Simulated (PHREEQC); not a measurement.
A made-up water analysis in mmol/kgw, 25 °C, pH 6.41:

```csv
constituent,mmol/kgw
Na,792
K,7.83
Ca,40.2
Mg,28.2
Cl,364
S(6),81.1
Alkalinity (meq/kgw),0.00133
Ba,0.02
```

Valence states are taken as typed.

Equilibrium calculation in PHREEQC: Pitzer model, pitzer.dat.

This is a speciation only: nothing precipitates in the calculation.

**Question.** Estimate the activity of water.

**Answer.** activity of water 0.980.

**Question.** In which forms is C present?

**Answer.** HCO3- 70 %, CO2 30 % of the C.

Saturation is exceeded, for instance for Barite, Gypsum; the values hold only as long as no solid forms. Species that the database lacks are ignored.
